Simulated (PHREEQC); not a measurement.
PHREEQC input (ion-association model, wateq4f.dat):

```
SOLUTION 1
  temp 44
  units mol/kgw
  pH 7 charge
  F 0.03648
  Cs 8e-05
  Si 0.0014
END
```

Output (species under 1e-12 mol/kgw left out):

```
Initial solution 1.

-----------------------------Solution composition------------------------------

	Elements           Molality       Moles

	Cs                8.000e-05   8.000e-05
	F                 3.648e-02   3.648e-02
	Si                1.400e-03   1.400e-03

----------------------------Description of solution----------------------------

                                       pH  =   2.302      Charge balance
                                       pe  =   4.000
                        Activity of water  =   0.999
                 Ionic strength (mol/kgw)  =   6.888e-03
                       Mass of water (kg)  =   1.000e+00
                 Total alkalinity (eq/kg)  =  -3.640e-02
                       Temperature (°C)  =  44.00
                  Electrical balance (eq)  =  -8.898e-12
 Percent error, 100*(Cat-|An|)/(Cat+|An|)  =  -0.00
                               Iterations  =   8
                                  Total H  = 1.110432e+02
                                  Total O  = 5.550622e+01

----------------------------Distribution of species----------------------------

                                               Log       Log       Log    mole V
   Species          Molality    Activity  Molality  Activity     Gamma  cm³/mol

   H+              5.408e-03   4.987e-03    -2.267    -2.302    -0.035      0.00
   OH-             8.113e-12   7.399e-12   -11.091   -11.131    -0.040     (0)
   H2O             5.551e+01   9.994e-01     1.744    -0.000     0.000     18.19
Cs            8.000e-05
   Cs+             8.000e-05   7.306e-05    -4.097    -4.136    -0.039     (0)
F             3.648e-02
   HF              2.370e-02   2.374e-02    -1.625    -1.625     0.001     (0)
   F-              2.441e-03   2.226e-03    -2.612    -2.652    -0.040     (0)
   SiF6-2          1.400e-03   9.817e-04    -2.854    -3.008    -0.154     (0)
   H2F2            7.214e-04   7.225e-04    -3.142    -3.141     0.001     (0)
   HF2-            2.470e-04   2.253e-04    -3.607    -3.647    -0.040     (0)
Si            1.400e-03
   SiF6-2          1.400e-03   9.817e-04    -2.854    -3.008    -0.154     (0)
   H4SiO4          4.441e-08   4.449e-08    -7.352    -7.352     0.001     (0)

------------------------------Saturation indices-------------------------------

  Phase               SI** log IAP   log K(317 K,   1 atm)

  Chalcedony       -4.01     -7.35   -3.34  SiO2
  Cristobalite     -4.01     -7.35   -3.35  SiO2
  H2(g)           -12.60    -15.83   -3.23  H2
  H2O(g)           -1.05     -0.00    1.05  H2O
  O2(g)           -51.95    -54.95   -3.00  O2
  Quartz           -3.63     -7.35   -3.72  SiO2
  Silicagel        -4.53     -7.35   -2.82  SiO2
  SiO2(a)          -4.79     -7.35   -2.56  SiO2

**For a gas, SI = log10(fugacity). Fugacity = pressure * phi / 1 atm.
  For ideal gases, phi = 1.
```

No solid was allowed to form. Complexes and solids missing from the database can't appear. Away from 25 °C the constants follow the database's enthalpies or fits; those with neither stay at their 25 °C values. SiF6-2 is the database's only silicon fluoride. Rows of some solids may be left out of the saturation table. The pe isn't typed and stays at its default of 4, so the indices of metals, sulfur and redox gases mean little. Solids whose constants lack an enthalpy keep their 25 °C log K in the table.
